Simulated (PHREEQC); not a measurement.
HCl is added in steps, without added water, to 1 kg of water holding 0.0045 mol/kgw KOH, 0.044 mol/kgw NaAlO2 and 0.0027 mol/kgw Na2CO3, at 25 °C. Oxygen alone is held at its pressure in air (log pO2 = -0.68). CO2 from the air is kept out. Precipitation was switched off in this run.

Base run: PHREEQC, ion-association model, phreeqc.dat. Each further column changes one thing. The table gives pH.

| HCl added (mol) | base | database wateq4f.dat | all activity coefficients set to 1 | Davies equation for every ion | Debye-Hückel limiting law |
|---|---|---|---|---|---|
| 0 | 11.56 | 11.57 | (withheld) | 11.57 | (withheld) |
| 0.021 | 6.72 | 6.72 | 6.73 | 6.72 | 6.72 |
| 0.042 | 6.43 | 6.43 | 6.42 | 6.43 | 6.44 |
| 0.0735 | 6.15 | 6.15 | 6.09 | 6.16 | (withheld) |
| 0.0945 | 5.95 | 5.95 | (withheld) | 5.98 | 6.09 |
| 0.1155 | 5.72 | 5.72 | 5.46 | 5.79 | 6.00 |
| 0.1365 | 5.48 | 5.48 | 5.12 | 5.58 | (withheld) |
| 0.168 | 4.97 | 4.97 | 4.58 | 5.15 | 5.68 |
| 0.189 | 2.61 | 2.61 | (withheld) | 2.64 | 2.80 |
| 0.21 | 1.73 | 1.73 | 1.62 | 1.76 | 1.92 |

Q: Some entries are withheld; supply them.

A: 
- 0, all activity coefficients set to 1: 11.66
- 0, Debye-Hückel limiting law: 11.53
- 0.0735, Debye-Hückel limiting law: 6.21
- 0.0945, all activity coefficients set to 1: 5.82
- 0.1365, Debye-Hückel limiting law: 5.91
- 0.189, all activity coefficients set to 1: 2.49

In at least one series the solution becomes supersaturated in solids that the run did not let form, among them Al(OH)3(a). phreeqc.dat and wateq4f.dat share most of their constants, so their agreement is no independent check.
